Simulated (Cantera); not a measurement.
**Adiabatic ignition**

An adiabatic, constant-pressure homogeneous reactor starts with C2H4 : O2 : N2 = 1 : 3 : 20.7 (molar parts), equivalence ratio 1.0, at 1548 K and 0.237 atm.

Cantera simulation using GRI-Mech 3.0 (53 species, 325 reactions); the numbers are that mechanism's predictions, not measurements. GRI-Mech 3.0 was tuned for natural gas; its chemistry of ethylene as a main component is partial and can be far from experiment.

| t (s) | T (K) | x C2H4 | x O2 | x CH2O | x OH | x O |
|---|---|---|---|---|---|---|
| 3.00e-6 | 1548 | 0.0405 | 0.121 | 3.58e-10 | 3.46e-10 | 5.48e-10 |
| 8.23e-6 | 1548 | 0.0405 | 0.121 | 2.31e-9 | 2.26e-9 | 2.12e-9 |
| 2.26e-5 | 1548 | 0.0405 | 0.121 | 2.76e-8 | 1.92e-8 | 1.46e-8 |
| 6.20e-5 | 1548 | 0.0404 | 0.121 | 2.33e-6 | 1.33e-6 | 9.73e-7 |
| 0.000170 | 2096 | 0.000249 | 0.0478 | 0.000165 | 0.00550 | 0.00336 |
| 0.000468 | 2193 | <1e-12 | 0.0230 | 2.39e-11 | 0.0113 | 0.0132 |
| 0.00128 | 2254 | <1e-12 | 0.0221 | 2.41e-11 | 0.0114 | 0.0114 |
| 0.00352 | 2361 | <1e-12 | 0.0200 | 2.36e-11 | 0.0111 | 0.00834 |
| 0.00967 | 2478 | <1e-12 | 0.0167 | 2.22e-11 | 0.00992 | 0.00516 |
| 0.0265 | 2517 | <1e-12 | 0.0145 | 2.23e-11 | 0.00906 | 0.00395 |
| 0.0729 | 2516 | <1e-12 | 0.0139 | 2.26e-11 | 0.00887 | 0.00378 |
| 0.200 | 2516 | <1e-12 | 0.0138 | 2.26e-11 | 0.00885 | 0.00377 |
x: mole fraction; the columns are a selection and need not sum to one.

| Property | Value |
|---|---|
| time of steepest temperature rise | 0.163 ms |
| temperature at 0.200 s | 2516 K |
| equilibrium temperature | 2516 K |
| x(C2H4) at 0.200 s | <1e-12 (gas-phase equilibrium <1e-12) |
| x(O2) at 0.200 s | 0.0138 (gas-phase equilibrium 0.0138) |
| x(CH2O) at 0.200 s | 2.26e-11 (gas-phase equilibrium 2.26e-11) |
